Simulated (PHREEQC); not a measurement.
Consider water at 25 °C with 0.003 mol Pb(NO3)2, 0.078 mol CuCl2, 7.4e-05 mol NaH2PO4 and 0.011 mol NaCl per kg of water. Closed to the air; pH follows from the charge balance.

The numbers come from PHREEQC with the ion-association model, wateq4f.dat.

```tsv
quantity	before	after
pH	4.31	4.82
ionic strength (mol/kgw)	0.231	0.0249
Cl- (mol/kgw)	0.155	0.0164
Cu+2 (mol/kgw)	0.0687	0.00759
CuCl+ (mol/kgw)	0.00891	0.000190
PbCl+ (mol/kgw)	0.00174	7.80e-5
SI of Tenorite (CuO)	-0.67	-0.35
SI of Cotunnite (PbCl2)	-0.68	-2.86
```

### Question
Which change was made?
(A) temperature from 25 to 90 °C
(B) diluted 10-fold with water
(C) diluted 5-fold with water
(D) 0.00094 mol/kgw CaBr2 added
(E) NaCl replaced by NaNO3 at the same molality

### Answer
B, diluted 10-fold with water

Precipitation was switched off in this run. Some of these states are supersaturated (in Clpyromorphite, Hxypyromorphite, for instance). H3PO4, which wateq4f.dat lacks, is added to it with the constant of phreeqc.dat. The database has no phosphate complexes of Pb, Cu.
